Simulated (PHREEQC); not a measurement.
Part of a PHREEQC output (ion-association model, wateq4f.dat) (species under 1e-09 mol/kgw left out):

```
Initial solution 1.

-----------------------------Solution composition------------------------------

	Elements           Molality       Moles

	As(3)             4.400e-03   4.400e-03
	Ca                1.800e-02   1.800e-02
	Cl                3.600e-02   3.600e-02
	N(-3)             6.300e-05   6.300e-05
	Na                4.400e-03   4.400e-03

----------------------------Description of solution----------------------------

                                       pH  =  10.382      Charge balance
                                       pe  =   4.000
                        Activity of water  =   0.999
                 Ionic strength (mol/kgw)  =   5.833e-02
                       Mass of water (kg)  =   1.000e+00
                 Total alkalinity (eq/kg)  =   4.463e-03
                       Temperature (°C)  =  20.00
                  Electrical balance (eq)  =   2.098e-15
 Percent error, 100*(Cat-|An|)/(Cat+|An|)  =   0.00
                               Iterations  =   7
                                  Total H  = 1.110219e+02
                                  Total O  = 5.551966e+01

----------------------------Distribution of species----------------------------

                                               Log       Log       Log    mole V
   Species          Molality    Activity  Molality  Activity     Gamma  cm³/mol

   OH-             2.038e-04   1.635e-04    -3.691    -3.786    -0.096     (0)
   H2O             5.551e+01   9.989e-01     1.744    -0.000     0.000     18.05
As(3)         4.400e-03
   H2AsO3-         4.163e-03   3.387e-03    -2.381    -2.470    -0.090     (0)
   H3AsO3          2.366e-04   2.398e-04    -3.626    -3.620     0.006     (0)
   HAsO3-2         2.986e-07   1.309e-07    -6.525    -6.883    -0.358     (0)
Ca            1.800e-02
   Ca+2            1.796e-02   8.201e-03    -1.746    -2.086    -0.340     (0)
   CaOH+           3.967e-05   3.278e-05    -4.402    -4.484    -0.083     (0)
Cl            3.600e-02
   Cl-             3.600e-02   2.894e-02    -1.444    -1.538    -0.095     (0)
N(-3)         6.300e-05
   NH3             5.585e-05   5.585e-05    -4.253    -4.253     0.000     (0)
   NH4+            7.155e-06   5.822e-06    -5.145    -5.235    -0.090     (0)
Na            4.400e-03
   Na+             4.400e-03   3.590e-03    -2.357    -2.445    -0.088     (0)

------------------------------Saturation indices-------------------------------

  Phase               SI** log IAP   log K(293 K,   1 atm)

  Arsenolite       -5.77     -7.24   -1.47  As2O3
  As_native       -33.89    -46.77  -12.88  As
  Claudetite       -5.81     -7.24   -1.42  As2O3
  H2(g)           -28.76    -31.89   -3.13  H2
  H2O(g)           -1.64     -0.00    1.64  H2O
  Halite           -5.55     -3.98    1.57  NaCl
  NH3(g)           -6.13     -4.25    1.87  NH3
  O2(g)           -27.38    -30.24   -2.85  O2
  Portlandite      -4.51     18.68   23.19  Ca(OH)2

**For a gas, SI = log10(fugacity). Fugacity = pressure * phi / 1 atm.
  For ideal gases, phi = 1.
```

Question: What share of the N does its main species hold, and what mean charge does dissolved N carry?

Answer: NH3 holds 89 % of the N; over all its species the charge per N is 0.11.

Precipitation was switched off in this run. Rows of some solids may be left out of the saturation table. The pe isn't typed and stays at its default of 4, so the indices of metals, sulfur and redox gases mean little.
